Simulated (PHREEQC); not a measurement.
A solution holds 6.2 mmol/kgw CaSO4, 37 mmol/kgw Na2SO4 and 190 mmol/kgw NaCl, at 90 °C. Closed to the air; pH follows from the charge balance.

The numbers come from PHREEQC with the Pitzer model, pitzer.dat.

Each row changes one thing in this solution. This is a speciation only: nothing precipitates in the calculation.

```json
[
 {"case": "as made", "HSO4- (mol/kgw)": "1.82e-6", "SI of Gypsum (CaSO4:2H2O)": "-0.40", "SI of Glauberite (Na2Ca(SO4)2)": "-2.56"},
 {"case": "diluted 5-fold with water", "HSO4- (mol/kgw)": "9.28e-7", "SI of Gypsum (CaSO4:2H2O)": "-1.14", "SI of Glauberite (Na2Ca(SO4)2)": "-4.91"},
 {"case": "Na2SO4 left out", "HSO4- (mol/kgw)": "[?]", "SI of Gypsum (CaSO4:2H2O)": "-0.97", "SI of Glauberite (Na2Ca(SO4)2)": "-4.13"},
 {"case": "NaCl from 0.19 to 0.171 mol/kgw", "HSO4- (mol/kgw)": "[?]", "SI of Gypsum (CaSO4:2H2O)": "-0.39", "SI of Glauberite (Na2Ca(SO4)2)": "-2.58"},
 {"case": "temperature from 90 to 80 °C", "HSO4- (mol/kgw)": "[?]", "SI of Gypsum (CaSO4:2H2O)": "[?]", "SI of Glauberite (Na2Ca(SO4)2)": "-2.70"},
 {"case": "diluted 2-fold with water", "HSO4- (mol/kgw)": "1.40e-6", "SI of Gypsum (CaSO4:2H2O)": "-0.71", "SI of Glauberite (Na2Ca(SO4)2)": "[?]"},
 {"case": "CaSO4 from 0.0062 to 0.0031 mol/kgw", "HSO4- (mol/kgw)": "1.77e-6", "SI of Gypsum (CaSO4:2H2O)": "-0.71", "SI of Glauberite (Na2Ca(SO4)2)": "-2.88"}
]
```

Task: Complete the blanks.

Result: 
- Na2SO4 left out, HSO4- (mol/kgw): 5.20e-7
- NaCl from 0.19 to 0.171 mol/kgw, HSO4- (mol/kgw): 1.85e-6
- temperature from 90 to 80 °C, HSO4- (mol/kgw): 1.23e-6
- temperature from 90 to 80 °C, SI of Gypsum (CaSO4:2H2O): -0.42
- diluted 2-fold with water, SI of Glauberite (Na2Ca(SO4)2): -3.54

Complexes and solids missing from the database can't appear. Constants without temperature data keep their 25 °C values here.
